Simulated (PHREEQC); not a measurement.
PHREEQC input (Pitzer model, pitzer.dat):

```
SOLUTION 1
  temp 25
  units mmol/kgw
  pH 7 charge
  K 1.5
  C(4) 0.32
END
```

Output:

```
Initial solution 1.

-----------------------------Solution composition------------------------------

	Elements           Molality       Moles

	C(4)              3.200e-04   3.200e-04
	K                 1.500e-03   1.500e-03

----------------------------Description of solution----------------------------

                                       pH  =  10.937      Charge balance
                                       pe  =   4.000
    Specific Conductance (µS/cm,  25°C)  = 320
                        Density (g/cm³)  =   0.99713
                               Volume (L)  =   1.00298
                        Activity of water  =   1.000
                 Ionic strength (mol/kgw)  =   1.762e-03
                       Mass of water (kg)  =   1.000e+00
                 Total alkalinity (eq/kg)  =   1.500e-03
                       Total CO2 (mol/kg)  =   3.200e-04
                       Temperature (°C)  =  25.00
                  Electrical balance (eq)  =  -9.740e-14
 Percent error, 100*(Cat-|An|)/(Cat+|An|)  =  -0.00
                               Iterations  =  12
                         Gamma iterations  =   3
                      Osmotic coefficient  =   0.98049
                         Density of water  =   0.99704
                                  Total H  = 1.110134e+02
                                  Total O  = 5.550809e+01

----------------------------Distribution of species----------------------------

                                                    MacInnes  MacInnes
                                MacInnes       Log       Log       Log    mole V
   Species          Molality    Activity  Molality  Activity     Gamma  cm³/mol

   OH-             9.175e-04   8.762e-04    -3.037    -3.057    -0.020     -4.10
   H+              1.213e-11   1.155e-11   -10.916   -10.937    -0.021      0.00
   H2O             5.551e+01   1.000e+00     1.744    -0.000     0.000     18.07
C(4)          3.200e-04
   CO3-2           2.625e-04   2.176e-04    -3.581    -3.662    -0.081     -3.71
   HCO3-           5.754e-05   5.491e-05    -4.240    -4.260    -0.020     24.76
   CO2             1.392e-09   1.392e-09    -8.856    -8.856     0.000     34.43
K             1.500e-03
   K+              1.500e-03   1.431e-03    -2.824    -2.844    -0.020      9.02

------------------------------Saturation indices-------------------------------

  Phase               SI** log IAP   log K(298 K,   1 atm)

  CO2(g)           -7.39     -8.86   -1.47  CO2
  H2O(g)           -1.50     -0.00    1.50  H2O
  Kalicinite       -7.50    -17.44   -9.94  KHCO3

**For a gas, SI = log10(fugacity). Fugacity = pressure * phi / 1 atm.
  For ideal gases, phi = 1.
```

No solid was allowed to form. Complexes and solids missing from the database can't appear. Rows of some solids may be left out of the saturation table. The pe isn't typed and stays at its default of 4, so the indices of metals, sulfur and redox gases mean little.
